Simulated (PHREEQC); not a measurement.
Predominance of As at 10 °C: total As 3e-05 mol/kgw, in an inert sodium salt; pH is set by adding NaOH or an inert acid, and the ionic strength runs from 0.010 to 0.13 mol/kgw over the map. No CO2 enters from the air. The second axis is pe, inside the stability field of water, with full redox equilibrium. Only these solids could form: Arsenolite, As_native.  Each point names the form that holds most of the As.

Equilibrium calculation in PHREEQC: ion-association model, wateq4f.dat.

Question: At pe = -5, how does the predominant form change with pH (grid from 6 to 13, step 1)?

Answer: As_native (solid) at pH 6 to 7; H3AsO3 (aq) at pH 8 to 9; H2AsO3- at pH 10; HAsO4-2 at pH 11; AsO4-3 at pH 12 to 13.

Question: At pe = 11, how does the predominant form change with pH (grid from 1 to 10, step 1)?

Answer: H3AsO4 (aq) at pH 1 to 2; H2AsO4- at pH 3 to 7; HAsO4-2 at pH 8 to 10.

Phases and species missing from the database can't appear, and slow reactions may keep a real system off this map. Constants without temperature data keep their 25 °C values here.
